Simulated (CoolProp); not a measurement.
The fluid at 293.15 K and 2.08 MPa (liquid) is heated at constant pressure to 392.1 K. The same conditions are run with several fluids, on thermodynamics alone (safety and materials aside).

Model: reference Helmholtz-energy equation of state of each fluid (CF3OCH3 (HFE-143m): Akasaka 2012; propylene: Lemmon 2013; carbonyl sulfide: Lemmon 2006; sulfur dioxide: Gao 2016; n-decane: Lemmon 2006), in CoolProp.

**Question.** Rank CF3OCH3 (HFE-143m), propylene, carbonyl sulfide, sulfur dioxide, n-decane by heat (kJ/kg), highest first.

**Answer.** propylene (512), sulfur dioxide (408), carbonyl sulfide (323), CF3OCH3 (HFE-143m) (268), n-decane (234)

```json
[
 {"fluid": "CF3OCH3 (HFE-143m)", "final phase": "gas", "final density (kg/m³)": "80.7"},
 {"fluid": "propylene", "final phase": "gas", "final density (kg/m³)": "31.0"},
 {"fluid": "carbonyl sulfide", "final phase": "gas", "final density (kg/m³)": "42.9"},
 {"fluid": "sulfur dioxide", "final phase": "gas", "final density (kg/m³)": "47.7"},
 {"fluid": "n-decane", "final phase": "liquid", "final density (kg/m³)": "655"}
]
```
